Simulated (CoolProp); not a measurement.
The fluid at 281.62 K and 9.39 MPa flows at 6.2 m/s in a round tube of 1 mm bore and 45 µm roughness, fully developed (64/Re and Nu = 3.66 if laminar; Colebrook and Gnielinski if turbulent). The same conditions are run with several fluids, on thermodynamics alone (safety and materials aside).

Values from CoolProp's reference Helmholtz-energy equation of state of each fluid (R125: Lemmon 2005; CHF3 (R23): Penoncello 2003; m-xylene: Zhou 2012; R13: Platzer 1990; R245fa: Akasaka 2015). The equations of Platzer and Polt are older, rougher fits.

| fluid | Reynolds number | Darcy friction factor | pressure drop (Pa/m) | heat-transfer coefficient (W/(m² K)) | mass flow (kg/h) |
|---|---|---|---|---|---|
| R125 | 38100 | 0.0688 | 1780000 | 32500 | 23.5 |
| CHF3 (R23) | 65100 | 0.0685 | 1420000 | 53600 | 18.8 |
| m-xylene | 7090 | 0.0715 | 1210000 | 13500 | 15.4 |
| R13 | 64400 | 0.0685 | 1560000 | 36800 | 20.7 |
| R245fa | 16100 | 0.0697 | 1880000 | 22100 | 24.6 |

Transport values come from each fluid's own correlations; those of R13, R245fa are estimates that may be off by 10 % or more.
